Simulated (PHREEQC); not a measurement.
Part of a PHREEQC output (ion-association model, phreeqc.dat) (species under 1e-09 mol/kgw left out):

```
Initial solution 1.

-----------------------------Solution composition------------------------------

	Elements           Molality       Moles

	Cl                3.630e-01   3.630e-01
	K                 2.300e-02   2.300e-02
	Mn(2)             3.400e-02   3.400e-02
	S(6)              3.400e-02   3.400e-02
	Zn                1.700e-01   1.700e-01

----------------------------Description of solution----------------------------

                                       pH  =   4.773      Charge balance
                                       pe  =   4.000
    Specific Conductance (µS/cm,  80°C)  = 52388
                        Density (g/cm³)  =   0.99634
                               Volume (L)  =   1.03380
                        Activity of water  =   0.992
                 Ionic strength (mol/kgw)  =   3.967e-01
                       Mass of water (kg)  =   1.000e+00
                 Total alkalinity (eq/kg)  =   7.750e-14
                       Temperature (°C)  =  80.00
                  Electrical balance (eq)  =  -1.576e-11
 Percent error, 100*(Cat-|An|)/(Cat+|An|)  =  -0.00
                               Iterations  =   7
                                  Total H  = 1.110125e+02
                                  Total O  = 5.564227e+01

----------------------------Distribution of species----------------------------

                                               Log       Log       Log    mole V
   Species          Molality    Activity  Molality  Activity     Gamma  cm³/mol

   H+              2.242e-05   1.688e-05    -4.649    -4.773    -0.123      0.00
   OH-             2.434e-08   1.514e-08    -7.614    -7.820    -0.206     -3.26
   H2O             5.551e+01   9.916e-01     1.744    -0.004     0.000     18.54
Cl            3.630e-01
   Cl-             2.507e-01   1.596e-01    -0.601    -0.797    -0.196     18.25
   ZnCl+           7.361e-02   4.706e-02    -1.133    -1.327    -0.194     14.17
   ZnCl2           8.652e-03   9.480e-03    -2.063    -2.023     0.040     41.85
   MnCl+           5.186e-03   3.472e-03    -2.285    -2.459    -0.174      1.22
   ZnCl3-          3.508e-03   2.243e-03    -2.455    -2.649    -0.194     16.66
   ZnCl4-2         1.290e-03   2.593e-04    -2.889    -3.586    -0.697    152.96
   MnCl2           2.208e-04   2.419e-04    -3.656    -3.616     0.040     48.14
   MnCl3-          1.588e-05   1.064e-05    -4.799    -4.973    -0.174     42.71
   ZnOHCl          4.006e-06   4.389e-06    -5.397    -5.358     0.040     (0)
K             2.300e-02
   K+              2.212e-02   1.395e-02    -1.655    -1.855    -0.200     10.55
   KSO4-           8.800e-04   5.987e-04    -3.056    -3.223    -0.167     34.83
Mn(2)         3.400e-02
   Mn+2            2.287e-02   5.340e-03    -1.641    -2.272    -0.632    -17.50
   MnSO4           5.709e-03   6.255e-03    -2.243    -2.204     0.040      8.93
   MnCl+           5.186e-03   3.472e-03    -2.285    -2.459    -0.174      1.22
   MnCl2           2.208e-04   2.419e-04    -3.656    -3.616     0.040     48.14
   MnCl3-          1.588e-05   1.064e-05    -4.799    -4.973    -0.174     42.71
   MnOH+           5.304e-07   3.551e-07    -6.275    -6.450    -0.174     (0)
S(6)          3.400e-02
   SO4-2           1.402e-02   2.716e-03    -1.853    -2.566    -0.713     18.82
   ZnSO4           1.175e-02   1.287e-02    -1.930    -1.890     0.040     16.79
   MnSO4           5.709e-03   6.255e-03    -2.243    -2.204     0.040      8.93
   KSO4-           8.800e-04   5.987e-04    -3.056    -3.223    -0.167     34.83
   Zn(SO4)2-2      8.115e-04   1.987e-04    -3.091    -3.702    -0.611     14.48
   HSO4-           2.597e-05   1.827e-05    -4.586    -4.738    -0.153     42.16
Zn            1.700e-01
   ZnCl+           7.361e-02   4.706e-02    -1.133    -1.327    -0.194     14.17
   Zn+2            7.033e-02   1.414e-02    -1.153    -1.850    -0.697    -26.65
   ZnSO4           1.175e-02   1.287e-02    -1.930    -1.890     0.040     16.79
   ZnCl2           8.652e-03   9.480e-03    -2.063    -2.023     0.040     41.85
   ZnCl3-          3.508e-03   2.243e-03    -2.455    -2.649    -0.194     16.66
   ZnCl4-2         1.290e-03   2.593e-04    -2.889    -3.586    -0.697    152.96
   Zn(SO4)2-2      8.115e-04   1.987e-04    -3.091    -3.702    -0.611     14.48
   ZnOH+           4.383e-05   3.083e-05    -4.358    -4.511    -0.153     (0)
   ZnOHCl          4.006e-06   4.389e-06    -5.397    -5.358     0.040     (0)

------------------------------Saturation indices-------------------------------

  Phase               SI** log IAP   log K(353 K,   1 atm)

  H2(g)           -17.77    -20.90   -3.13  H2
  H2O(g)           -0.34     -0.00    0.33  H2O
  Hausmannite     -10.19     39.35   49.54  Mn3O4
  Manganite        -9.30     16.04   25.34  MnOOH
  O2(g)           -32.50    -35.61   -3.11  O2
  Pyrochroite      -7.93      7.27   15.20  Mn(OH)2
  Pyrolusite       -9.14     24.81   33.95  MnO2:H2O
  Sylvite          -3.78     -2.65    1.13  KCl
  Zn(OH)2(e)       -3.81      7.69   11.50  Zn(OH)2

**For a gas, SI = log10(fugacity). Fugacity = pressure * phi / 1 atm.
  For ideal gases, phi = 1.
```

Question: What share of the K does its main species hold, and what mean charge does dissolved K carry?

Answer: K+ holds 96 % of the K; over all its species the charge per K is 0.92.

Precipitation was switched off in this run. Constants without temperature data keep their 25 °C values here. Rows of some solids may be left out of the saturation table. The pe isn't typed and stays at its default of 4, so the indices of metals, sulfur and redox gases mean little. The printed conductance leaves out ions that have no diffusion coefficient in the database. Solids whose constants lack an enthalpy keep their 25 °C log K in the table.
